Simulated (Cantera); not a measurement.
Source: NASA polynomial tables (part measured, part estimated), evaluated in Cantera. Values are per mole of reaction as written; species without (g) are pure solids or liquids, kept so even where they would boil at 1 bar. The tables' values for BOCl are old estimates.

6 BOCl(g) → 3 Cl2(g) + 2 O3(g) + 6 B

```tsv
T (K)	ΔH° (kJ)	ΔS° (J/K)	ΔG° (kJ)	log10 K	condensed phases
1798	2218.8	-212.0	2600.0	-75.53	B(s)
1898	2224.2	-209.1	2621.1	-72.13	B(s)
1998	2230.2	-206.0	2641.8	-69.07	B(s)
2098	…	…	…	…	B(s)
2198	2244.2	-199.4	2682.4	-63.74	B(s)
2298	2252.2	-195.8	2702.1	-61.42	B(s)
2398	…	…	…	…	B(l)
```

Task: What belongs in the gaps?

Result: 
- 2098, ΔH° (kJ): 2236.9
- 2098, ΔS° (J/K): -202.8
- 2098, ΔG° (kJ): 2662.3
- 2098, log10 K: -66.28
- 2398, ΔH° (kJ): 2562.5
- 2398, ΔS° (J/K): -63.8
- 2398, ΔG° (kJ): 2715.4
- 2398, log10 K: -59.15
